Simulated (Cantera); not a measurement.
## TiO2 + C + N2 (carbothermic reduction)

Feed: 1 mol TiO2, 0.3 mol C, 0.3 mol N2, at 0.0540 bar.

Method: chemical equilibrium by Gibbs-energy minimisation in Cantera with the NASA 1993 tables (ideal gas, pure condensed phases). Candidate condensed phases: C, Ti, TiC, TiN, TiO, TiO2, Ti2O3, Ti3O5, Ti4O7; 27 gas species. Mutual solubility and eutectic melting of coexisting phases are not modelled. TiN: taken at fixed stoichiometry. Condensed phases not in the tables: Magnéli phases beyond Ti4O7. Equilibrium is a limit: real reactors are often held back by kinetics, nucleation or transport.

| T (K) | x N2 | x CO | x CO2 | n C(graphite) | n Ti4O7(s) | n TiN(s) | n Ti3O5(s) |
|---|---|---|---|---|---|---|---|
| 1200 | 0.546 | 0.454 | 0.000211 | 0.0501 | 0.250 | 0 | 0 |
| 1225 | 0.546 | 0.454 | 0.000149 | 0.0501 | 0.250 | 0 | 0 |
| 1250 | 0.541 | 0.459 | 0.000110 | 0.0461 | 0.249 | 0.00227 | 0 |
| 1275 | 0.500 | 0.500 | 0.000134 | 0 | 0.0998 | 0 | 0.200 |
| 1300 | 0.500 | 0.500 | 0.000169 | 0 | 0.0997 | 0 | 0.200 |
| 1325 | 0.500 | 0.500 | 0.000211 | 0 | 0.0996 | 0 | 0.201 |
| 1350 | 0.500 | 0.500 | 0.000262 | 0 | 0.0995 | 0 | 0.201 |
| 1375 | 0.500 | 0.500 | 0.000322 | 0 | 0.0994 | 0 | 0.201 |
| 1400 | 0.500 | 0.500 | 0.000393 | 0 | 0.0993 | 0 | 0.201 |
x: gas mole fraction; n: condensed amount in mol.

From 1200 K to 1225 K the condensed part is C(graphite) + Ti4O7(s). At 1250 K the condensed part is C(graphite) + TiN(s) + Ti4O7(s). From 1275 K to 1400 K the condensed part is Ti3O5(s) + Ti4O7(s).
